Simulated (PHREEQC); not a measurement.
Part of a PHREEQC output (ion-association model, wateq4f.dat) (species under 1e-09 mol/kgw left out):

```
Initial solution 1.

-----------------------------Solution composition------------------------------

	Elements           Molality       Moles

	Cl                1.830e-02   1.830e-02
	K                 4.300e-03   4.300e-03
	N(-3)             1.400e-02   1.400e-02
	Na                1.300e-03   1.300e-03

----------------------------Description of solution----------------------------

                                       pH  =   8.311      Charge balance
                                       pe  =   4.000
                        Activity of water  =   0.999
                 Ionic strength (mol/kgw)  =   1.830e-02
                       Mass of water (kg)  =   1.000e+00
                 Total alkalinity (eq/kg)  =   1.300e-03
                       Temperature (°C)  =  25.00
                  Electrical balance (eq)  =  -1.260e-15
 Percent error, 100*(Cat-|An|)/(Cat+|An|)  =  -0.00
                               Iterations  =   8
                                  Total H  = 1.110671e+02
                                  Total O  = 5.550622e+01

----------------------------Distribution of species----------------------------

                                               Log       Log       Log    mole V
   Species          Molality    Activity  Molality  Activity     Gamma  cm³/mol

   OH-             2.352e-06   2.050e-06    -5.629    -5.688    -0.060     (0)
   H+              5.468e-09   4.881e-09    -8.262    -8.311    -0.049      0.00
   H2O             5.551e+01   9.994e-01     1.744    -0.000     0.000     18.07
Cl            1.830e-02
   Cl-             1.830e-02   1.596e-02    -1.738    -1.797    -0.059     (0)
K             4.300e-03
   K+              4.300e-03   3.750e-03    -2.367    -2.426    -0.059     (0)
N(-3)         1.400e-02
   NH4+            1.270e-02   1.111e-02    -1.896    -1.954    -0.058     (0)
   NH3             1.298e-03   1.298e-03    -2.887    -2.887     0.000     (0)
Na            1.300e-03
   Na+             1.300e-03   1.140e-03    -2.886    -2.943    -0.057     (0)

------------------------------Saturation indices-------------------------------

  Phase               SI** log IAP   log K(298 K,   1 atm)

  H2(g)           -24.62    -27.77   -3.15  H2
  H2O(g)           -1.51     -0.00    1.51  H2O
  Halite           -6.32     -4.74    1.58  NaCl
  NH3(g)           -4.66     -2.89    1.77  NH3
  O2(g)           -33.94    -36.83   -2.89  O2

**For a gas, SI = log10(fugacity). Fugacity = pressure * phi / 1 atm.
  For ideal gases, phi = 1.
```

What share of the N does its main species hold, and what mean charge does dissolved N carry?

NH4+ holds 91 % of the N; over all its species the charge per N is 0.91.

This is a speciation only: nothing precipitates in the calculation. Complexes and solids missing from the database can't appear. Rows of some solids may be left out of the saturation table. The pe isn't typed and stays at its default of 4, so the indices of metals, sulfur and redox gases mean little.
